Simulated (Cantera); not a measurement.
# Fe2O3 + H2S + N2 + SO2 (roasting and sulfation)

A closed system holds: 1 mol Fe2O3, a varied amount of H2S, 27 mol N2, 2.8 mol SO2, held at 1.00 bar.

Method: chemical equilibrium by Gibbs-energy minimisation in Cantera with the NASA 1993 tables (ideal gas, pure condensed phases). Candidate condensed phases: Fe, FeO, Fe(OH)2, Fe(OH)3, FeS, FeSO4, FeS2, Fe2O3, Fe2(SO4)3, Fe3O4, H2O, H2SO4, S; 38 gas species. Metal and sulfide melt together well below either melting point, which pure phases cannot show. Mutual solubility and eutectic melting of coexisting phases are not modelled. The tables' stoichiometric FeO is somewhat more stable than real wüstite, so its field is too wide. FeO, FeS: taken at fixed stoichiometry. Kinetics and transport are ignored.

### Question
Map the stable condensed phases over T = 852, 902, 952, 1002, 1052, 1102, 1152, 1202, 1252, 1302, 1352 °C and n(H2S) in mol = 0.28, 0.39, 0.54, 0.76, 1.1, 1.5, 2.1, 2.9.

### Answer
```
T in °C \ n(H2S) in mol
         0.28 0.39 0.54 0.76  1.1  1.5  2.1  2.9
   1352     A    B    B    B    B    B    C    C
   1302     A    B    B    B    B    B    C    C
   1252     A    B    B    B    B    B    C    C
   1202     A    B    B    B    B    C    C    C
   1152     A    A    B    B    B    C    C    C
   1102     D    A    A    B    C    C    C    C
   1052     D    D    D    E    E    E    E    E
   1002     D    D    D    E    E    E    E    F
    952     D    D    E    E    E    E    E    F
    902     D    D    E    E    E    E    E    F
    852     D    E    E    E    E    E    E    F
```
A: FeO + Fe3O4; B: FeO; C: FeO + FeS; D: Fe3O4; E: FeS + Fe3O4; F: FeS.
